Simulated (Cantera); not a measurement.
A closed system holds: 1 mol PbO, 0.43 mol CH4, 7.9 mol N2, 13 mol CO, at 13.3 mbar.

Cantera equilibrium calculation (NASA polynomials, part measured and part estimated; ideal gas, pure solids and liquids). Candidate condensed phases: C, C6H6, C7H8, C8H18, H2O, Pb, PbO, PbO2, Pb3O4; 139 gas species. Kinetics and transport are ignored. All values below are at 1477 °C.

Base state: CO 0.559, N2 0.341, Pb 0.0431, H2 0.0326, CO2 0.0203, H2O 0.00428, H 0.000364 (mole fractions); condensed: gas only.

Problem. What changes in the equilibrium state with this change: CH4 from 0.43 to 3.6 mol?

Solution. 
```tsv
species	before	after
CO	0.559	0.465
N2	0.341	0.262
H2	0.0326	0.238
CO2	0.0203	2.93e-7
Pb	0.0431	0.0332
HCN	1.05e-8	0.00119
HNC	<1e-9	4.03e-5
C(graphite), mol	0	2.56
```
